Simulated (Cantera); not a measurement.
Charge: 1 mol acetone, 34 mol H2, held at 923.15 K and 1.00 bar.

These are equilibrium values from Cantera (NASA tables, ideal gas, pure condensed phases), not measurements of a reactor. Candidate condensed phases: C, C6H6, C7H8, C8H18, H2O; 110 gas species. The feed counts by its element totals alone. Kinetics and transport are ignored.

Base state: H2 0.891, CH4 0.0799, H2O 0.0215, CO 0.00679, CO2 0.000335 (mole fractions); condensed: gas only.

Question: What changes in the equilibrium state with this change: temperature from 923.15 K to 1473.15 K?

Answer: 
```tsv
species	before	after
H2	0.891	0.971
CO	0.00679	0.0263
CH4	0.0799	0.00277
H2O	0.0215	5.35e-5
H	<1e-9	1.25e-5
CO2	0.000335	5.86e-7
C(graphite), mol	0	1.90
```

Question: What changes in the equilibrium state with this change: acetone replaced by C2H5OH?

Answer: 
| species | before | after |
|---|---|---|
| H2 | 0.891 | 0.920 |
| CH4 | 0.0799 | 0.0520 |
| H2O | 0.0215 | 0.0235 |
| CO | 0.00679 | 0.00438 |
| CO2 | 0.000335 | 0.000228 |

Question: What changes in the equilibrium state with this change: pressure from 1.00 bar to 0.100 bar?

Answer: 
| species | before | after |
|---|---|---|
| H2 | 0.891 | 0.952 |
| CO | 0.00679 | 0.0232 |
| CH4 | 0.0799 | 0.0211 |
| H2O | 0.0215 | 0.00340 |
| CO2 | 0.000335 | 0.000169 |
| C(graphite), mol | 0 | 1.35 |
